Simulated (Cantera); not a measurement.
# Reactions in the system H-N-O-Sr

Standard-state values (1 bar) from the NASA 1993 polynomials, evaluated with Cantera. Values are per mole of reaction as written; species without (g) are pure solids or liquids, kept so even where they would boil at 1 bar.

5 H₂O₂(g) + 8 SrO + 2 NH₃(g) = 2 NO(g) + 8 Sr(OH)₂

```
T (K)  ΔH° (kJ)  ΔS° (J/K)  ΔG° (kJ)  log10 K
-----  --------  ---------  --------  -------
1600    -1459.7     -140.1   -1235.6    40.34
1700    -1424.0     -118.4   -1222.7    37.57
1800    -1389.6      -98.8   -1211.8    35.17
1900    -1356.4      -80.8   -1202.8    33.07
2000    -1324.3      -64.3   -1195.6    31.23
2100    -1293.2      -49.2   -1189.9    29.60
2200    -1263.2      -35.2   -1185.7    28.15
2300    -1234.2      -22.3   -1182.9    26.86
```
